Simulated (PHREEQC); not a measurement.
PHREEQC input (ion-association model, wateq4f.dat):

```
SOLUTION 1
  temp 25
  units mol/kgw
  pH 7 charge
  Br 0.24
  Cl 0.007372
  Na 0.0073
  Mg 3.6e-05
END
```

Output (species under 1e-08 mol/kgw left out):

```
Initial solution 1.

-----------------------------Solution composition------------------------------

	Elements           Molality       Moles

	Br                2.400e-01   2.400e-01
	Cl                7.372e-03   7.372e-03
	Mg                3.600e-05   3.600e-05
	Na                7.300e-03   7.300e-03

----------------------------Description of solution----------------------------

                                       pH  =   0.722      Charge balance
                                       pe  =   4.000
                        Activity of water  =   0.992
                 Ionic strength (mol/kgw)  =   2.474e-01
                       Mass of water (kg)  =   1.000e+00
                 Total alkalinity (eq/kg)  =  -2.400e-01
                       Temperature (°C)  =  25.00
                  Electrical balance (eq)  =   8.838e-15
 Percent error, 100*(Cat-|An|)/(Cat+|An|)  =   0.00
                               Iterations  =   8
                                  Total H  = 1.112524e+02
                                  Total O  = 5.550622e+01

----------------------------Distribution of species----------------------------

                                               Log       Log       Log    mole V
   Species          Molality    Activity  Molality  Activity     Gamma  cm³/mol

   H+              2.400e-01   1.895e-01    -0.620    -0.722    -0.103      0.00
   H2O             5.551e+01   9.916e-01     1.744    -0.004     0.000     18.07
Br            2.400e-01
   Br-             2.400e-01   1.773e-01    -0.620    -0.751    -0.132     (0)
Cl            7.372e-03
   Cl-             7.372e-03   5.127e-03    -2.132    -2.290    -0.158     (0)
Mg            3.600e-05
   Mg+2            3.600e-05   1.178e-05    -4.444    -4.929    -0.485     (0)
Na            7.300e-03
   Na+             7.300e-03   5.351e-03    -2.137    -2.272    -0.135     (0)

------------------------------Saturation indices-------------------------------

  Phase               SI** log IAP   log K(298 K,   1 atm)

  Brucite         -20.33     -3.49   16.84  Mg(OH)2
  H2(g)            -9.44    -12.59   -3.15  H2
  H2O(g)           -1.51     -0.00    1.51  H2O
  Halite           -6.14     -4.56    1.58  NaCl
  O2(g)           -64.31    -67.20   -2.89  O2

**For a gas, SI = log10(fugacity). Fugacity = pressure * phi / 1 atm.
  For ideal gases, phi = 1.
```

This is a speciation only: nothing precipitates in the calculation. Complexes and solids missing from the database can't appear. Rows of some solids may be left out of the saturation table. The pe isn't typed and stays at its default of 4, so the indices of metals, sulfur and redox gases mean little.
